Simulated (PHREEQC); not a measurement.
0.61 mol of Quartz (SiO2) reacts with 1 kg of water at 40 °C by the database's rate law, with 15 m² per mol, salt factor 1. O2 is buffered at 0.21 atm. CO2 is held at log p = -1.5 (atm). Nothing may precipitate in this run.

Base run: PHREEQC, ion-association model, phreeqc.dat. Each further column changes one thing. The table gives dissolved Si (mol/kgw).

```tsv
time (s)	base	surface area ten times larger	temperature from 40 to 55 °C
200000	2.11e-7	2.10e-6	___
317000	3.35e-7	3.32e-6	1.62e-6
502000	5.30e-7	5.23e-6	___
796000	8.40e-7	8.21e-6	4.06e-6
2000000	2.10e-6	1.99e-5	___
3170000	3.32e-6	3.04e-5	___
5020000	5.23e-6	4.56e-5	2.46e-5
7960000	8.21e-6	6.64e-5	___
1.26e7	1.28e-5	9.24e-5	5.74e-5
2.00e7	1.99e-5	0.000121	8.51e-5
5.02e7	4.56e-5	0.000162	___
7.96e7	6.64e-5	0.000169	0.000208
1.26e8	9.24e-5	0.000170	___
2.00e8	0.000121	0.000170	0.000258
```

Problem. Fill in the missing entries.

Solution. 
- 200000, temperature from 40 to 55 °C: 1.02e-6
- 502000, temperature from 40 to 55 °C: 2.56e-6
- 2000000, temperature from 40 to 55 °C: 1.01e-5
- 3170000, temperature from 40 to 55 °C: 1.58e-5
- 7960000, temperature from 40 to 55 °C: 3.79e-5
- 5.02e7, temperature from 40 to 55 °C: 0.000164
- 1.26e8, temperature from 40 to 55 °C: 0.000241

At this temperature some constants are extrapolated from 25 °C, and those without enthalpy data are left unchanged.
